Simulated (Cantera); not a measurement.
A Cantera script and its output.

```python
import numpy as np
import cantera as ct

gas = ct.Solution("gri30.yaml")


def delay(T, t_max=10):
    gas.TPX = T, 500000, {'C2H4': 1, 'O2': 3.33, 'N2': 12.5}
    reactor = ct.IdealGasConstPressureReactor(gas, clone=False)
    net = ct.ReactorNet([reactor])
    net.rtol, net.atol = 1e-8, 1e-16
    while net.time < t_max:
        t_old, T_old = net.time, reactor.T
        net.step()
        if reactor.T > T + 400:  # ignition: a rise of 400 K
            return t_old + (T + 400 - T_old) / (reactor.T - T_old) * (net.time - t_old)
    return np.nan


taus = []
for T in [1125, 1225, 1325, 1425, 1525, 1625]:
    taus.append(delay(T))
    print(f"T0 = {T:6g} K   tau = {taus[-1]:.4e} s")
```

It prints:

```
T0 =   1125 K   tau = 5.7209e-03 s
T0 =   1225 K   tau = 3.9686e-04 s
T0 =   1325 K   tau = 4.6832e-05 s
T0 =   1425 K   tau = 1.4600e-05 s
T0 =   1525 K   tau = 7.6778e-06 s
T0 =   1625 K   tau = 4.8905e-06 s
```

Computed with Cantera and GRI-Mech 3.0 (53 species, 325 reactions). GRI-Mech 3.0 was tuned for natural gas; its chemistry of ethylene as a main component is partial and can be far from experiment.
